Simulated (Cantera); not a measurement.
What does this Cantera script print?

```python
import numpy as np
import cantera as ct

gas = ct.Solution("gri30.yaml")
gas.TPX = 1525, 100000, {'C2H4': 1, 'O2': 1.88, 'N2': 7.05}
reactor = ct.IdealGasConstPressureReactor(gas, energy="on", clone=False)
net = ct.ReactorNet([reactor])
net.rtol, net.atol = 1e-08, 1e-16
show = ['C2H4', 'O2', 'H2O', 'H2O2', 'OH', 'CH2CO', 'CH4']
times = np.geomspace(2e-06, 1, 14)

steps = ct.SolutionArray(gas, extra=["t"])
rows = []
print(f"{'t/s':>10s}{'T/K':>9s}{'P/Pa':>11s}" + "".join(f"{s:>11s}" for s in show))
for t in times:
    while net.time < t:
        t_next = net.step()
        steps.append(gas.state, t=t_next)
    rows.append([np.interp(t, steps.t, y) for y in (steps.T, steps.P, *steps(*show).X.T)])
    print(f"{t:10.3e}{rows[-1][0]:9.1f}{rows[-1][1]:11.4g}" + "".join(f"{x:11.3e}" for x in rows[-1][2:]))
rate = np.gradient(steps.T, steps.t)
print("integrator steps:", len(steps.t))
if steps.T.max() > steps.T[0] + 200:
    print(f"time of steepest temperature rise: {steps.t[rate.argmax()]:.4e} s")
gas.TPX = 1525, 100000, {'C2H4': 1, 'O2': 1.88, 'N2': 7.05}
gas.equilibrate("HP")
print(f"equilibrium (HP): T = {gas.T:.1f} K  " + "  ".join(f"{s} {gas[s].X[0]:.3e}" for s in show))
```

Result:

```
       t/s      T/K       P/Pa       C2H4         O2        H2O       H2O2         OH      CH2CO        CH4
 2.000e-06   1525.0      1e+05  1.007e-01  1.893e-01  5.436e-09  6.865e-15  2.540e-09  1.598e-08  1.440e-10
 5.488e-06   1525.0      1e+05  1.007e-01  1.893e-01  1.212e-07  3.786e-12  2.836e-08  3.092e-07  5.743e-09
 1.506e-05   1525.3      1e+05  1.004e-01  1.890e-01  4.230e-05  3.995e-07  9.031e-06  9.851e-05  2.445e-06
 4.132e-05   2806.1      1e+05  3.384e-17  3.058e-03  9.681e-02  6.316e-08  1.390e-02  1.759e-13  1.899e-12
 1.134e-04   2828.4      1e+05  1.353e-20  2.699e-03  9.753e-02  6.366e-08  1.339e-02  2.299e-15  1.386e-13
 3.111e-04   2853.1      1e+05  2.236e-20  2.343e-03  9.902e-02  6.496e-08  1.269e-02  3.205e-15  2.067e-13
 8.537e-04   2858.2      1e+05  2.819e-20  2.124e-03  9.932e-02  6.340e-08  1.218e-02  3.692e-15  2.486e-13
 2.343e-03   2855.2      1e+05  2.930e-20  2.042e-03  9.911e-02  6.171e-08  1.196e-02  3.754e-15  2.564e-13
 6.428e-03   2854.9      1e+05  2.938e-20  2.035e-03  9.909e-02  6.156e-08  1.194e-02  3.758e-15  2.569e-13
 1.764e-02   2854.9      1e+05  2.938e-20  2.035e-03  9.909e-02  6.156e-08  1.194e-02  3.758e-15  2.569e-13
 4.840e-02   2854.9      1e+05  2.938e-20  2.035e-03  9.909e-02  6.156e-08  1.194e-02  3.758e-15  2.569e-13
 1.328e-01   2854.9      1e+05  2.938e-20  2.035e-03  9.909e-02  6.156e-08  1.194e-02  3.758e-15  2.569e-13
 3.644e-01   2854.9      1e+05  2.938e-20  2.035e-03  9.909e-02  6.156e-08  1.194e-02  3.758e-15  2.569e-13
 1.000e+00   2854.9      1e+05  2.938e-20  2.035e-03  9.909e-02  6.156e-08  1.194e-02  3.758e-15  2.569e-13
integrator steps: 1597
time of steepest temperature rise: 2.9099e-05 s
equilibrium (HP): T = 2854.9 K  C2H4 3.113e-20  O2 2.035e-03  H2O 9.909e-02  H2O2 6.156e-08  OH 1.194e-02  CH2CO 4.016e-15  CH4 3.079e-13
```

Computed with Cantera and GRI-Mech 3.0 (53 species, 325 reactions). GRI-Mech 3.0 was tuned for natural gas; its chemistry of ethylene as a main component is partial and can be far from experiment.
